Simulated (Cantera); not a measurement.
Input: 1 mol CuO, 3.1 mol CO, 0.72 mol N2, 0.48 mol C, held at 10.0 mbar.

Equilibrium computed with Cantera from the NASA thermochemical tables; the gas is ideal and each condensed phase is pure. Candidate condensed phases: C, Cu, CuO, Cu2O; 27 gas species. Equilibrium is a limit: real reactors are often held back by kinetics, nucleation or transport.

### Question
Which condensed phases are stable at each of these points (T (°C)): 750, 800, 850, 900, 950, 1000, 1050, 1100, 1150, 1200, 1250, 1300?

### Answer
```csv
T (°C),condensed phases,Cu condensed (%)
750,Cu(s),100.0
800,Cu(s),100.0
850,Cu(s),100.0
900,Cu(s),100.0
950,Cu(s),100.0
1000,Cu(s),100.0
1050,Cu(s),100.0
1100,Cu(l),100.0
1150,Cu(l),99.9
1200,Cu(l),99.8
1250,Cu(l),99.5
1300,Cu(l),98.9
```

From 750 °C to 1050 °C the condensed part is Cu(s). From 1100 °C to 1300 °C the condensed part is Cu(l).
